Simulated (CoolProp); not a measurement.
R1234yf at 385.39 K and 1.49 MPa is throttled through a valve to 0.542 MPa with no heat exchange. Each further row changes one setting.

Computed with CoolProp (reference Helmholtz-energy equation of state, Lemmon 2022).

```csv
case,temperature change (K),final density (kg/m³)
as stated,-9.1,___
outlet pressure 0.163 MPa,-12.6,6.10
outlet pressure 0.705 MPa,___,___
```

What belongs in the gaps?


- as stated, final density (kg/m³): 20.9
- outlet pressure 0.705 MPa, temperature change (K): -7.5
- outlet pressure 0.705 MPa, final density (kg/m³): 27.5
